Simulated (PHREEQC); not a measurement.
PHREEQC input (ion-association model, wateq4f.dat):

```
SOLUTION_SPECIES
  PO4-3 + 3H+ = H3PO4  # constants of phreeqc.dat
    -log_k 21.721
    -delta_h -10.1 kJ
SOLUTION 1
  temp 25
  units mol/kgw
  pH 7 charge
  F 0.306
  N(-3) 0.12
  Si 6.8e-07
  P 0.0013
END
```

Output (species under 1e-08 mol/kgw left out):

```
Initial solution 1.

-----------------------------Solution composition------------------------------

	Elements           Molality       Moles

	F                 3.060e-01   3.060e-01
	N(-3)             1.200e-01   1.200e-01
	P                 1.300e-03   1.300e-03
	Si                6.800e-07   6.800e-07

----------------------------Description of solution----------------------------

                                       pH  =   2.976      Charge balance
                                       pe  =   4.000
                        Activity of water  =   0.994
                 Ionic strength (mol/kgw)  =   1.213e-01
                       Mass of water (kg)  =   1.000e+00
                 Total alkalinity (eq/kg)  =  -1.873e-01
                       Temperature (°C)  =  25.00
                  Electrical balance (eq)  =   9.544e-18
 Percent error, 100*(Cat-|An|)/(Cat+|An|)  =   0.00
                               Iterations  =  18
                                  Total H  = 1.116823e+02
                                  Total O  = 5.551142e+01

----------------------------Distribution of species----------------------------

                                               Log       Log       Log    mole V
   Species          Molality    Activity  Molality  Activity     Gamma  cm³/mol

   H+              1.292e-03   1.056e-03    -2.889    -2.976    -0.088      0.00
   H2O             5.551e+01   9.937e-01     1.744    -0.003     0.000     18.07
F             3.060e-01
   HF              9.926e-02   1.021e-01    -1.003    -0.991     0.012     (0)
   F-              8.632e-02   6.446e-02    -1.064    -1.191    -0.127     (0)
   HF2-            3.381e-02   2.524e-02    -1.471    -1.598    -0.127     (0)
   H2F2            2.640e-02   2.715e-02    -1.578    -1.566     0.012     (0)
   SiF6-2          6.800e-07   2.402e-07    -6.167    -6.619    -0.452     (0)
N(-3)         1.200e-01
   NH4+            1.200e-01   9.247e-02    -0.921    -1.034    -0.113     (0)
   NH3             4.991e-08   4.991e-08    -7.302    -7.302     0.000     (0)
P             1.300e-03
   H2PO4-          1.163e-03   9.034e-04    -2.934    -3.044    -0.110     (0)
   H3PO4           1.366e-04   1.404e-04    -3.865    -3.853     0.012     (0)
   HPO4-2          1.504e-07   5.312e-08    -6.823    -7.275    -0.452     (0)
Si            6.800e-07
   SiF6-2          6.800e-07   2.402e-07    -6.167    -6.619    -0.452     (0)

------------------------------Saturation indices-------------------------------

  Phase               SI** log IAP   log K(298 K,   1 atm)

  Chalcedony      -14.20    -17.76   -3.55  SiO2
  Cristobalite    -14.17    -17.76   -3.59  SiO2
  H2(g)           -13.95    -17.10   -3.15  H2
  H2O(g)           -1.51     -0.00    1.51  H2O
  NH3(g)           -9.07     -7.30    1.77  NH3
  O2(g)           -55.29    -58.18   -2.89  O2
  Quartz          -13.77    -17.76   -3.98  SiO2
  Silicagel       -14.74    -17.76   -3.02  SiO2
  SiO2(a)         -15.04    -17.76   -2.71  SiO2

**For a gas, SI = log10(fugacity). Fugacity = pressure * phi / 1 atm.
  For ideal gases, phi = 1.
```

No solid was allowed to form. wateq4f.dat counts part of the HF as a dimer, H2F2, which phreeqc.dat doesn't know; its constant is uncertain. H3PO4, which wateq4f.dat lacks, is added to it with the constant of phreeqc.dat. SiF6-2 is the database's only silicon fluoride. Rows of some solids may be left out of the saturation table. The pe isn't typed and stays at its default of 4, so the indices of metals, sulfur and redox gases mean little.
